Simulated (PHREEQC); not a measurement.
Make-up at 20 °C: 0.0017 mol PbCl2, 0.00022 mol NaNO3 and 0.045 mol Na2SO4 per kg of water. Closed to the air; pH follows from the charge balance.

The numbers come from PHREEQC with the ion-association model, phreeqc.dat.

Task: Give the saturation index SI = log(IAP/K) of Pb(OH)2 (Pb(OH)2), Halite (NaCl), Anglesite (PbSO4), before anything precipitates. Which could form?

Result: Pb(OH)2 -0.31; Halite -5.34; Anglesite +2.10. Supersaturated: Anglesite. (pH 5.93.)

A positive SI says that a solid can form, not how fast.
